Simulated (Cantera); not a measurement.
Predominance diagram of Mg at 1600 K against the partial pressures of O₂ and Cl₂ (log10, bar). Standard-state values (1 bar) from the NASA 1993 polynomials, evaluated with Cantera. Candidates: Mg(l), MgCl₂(l), MgO(s). Only these pure phases compete in this equilibrium. Not in the tables: oxide halides.

Question: Which phase is stable at these pairs, and which metal-bearing vapour leads over it? (-11.9, -10.6); (-2.2, 0); (-15.2, 0); (-0.6, -16.9); (1, -4.2); (-3.8, -2.1); (-18.4, -12.7)

Answer: 
```tsv
log p(O₂)	log p(Cl₂)	phase	chief vapour	log p (bar)
-11.9	-10.6	MgO(s)	MgCl₂	-5.0
-2.2	0	MgCl₂(l)	MgCl₂	-0.1
-15.2	0	MgCl₂(l)	MgCl₂	-0.1
-0.6	-16.9	MgO(s)	MgO	-12.0
1	-4.2	MgO(s)	MgCl₂	-5.0
-3.8	-2.1	MgO(s)	MgCl₂	-0.5
-18.4	-12.7	MgO(s)	MgCl₂	-3.8
```
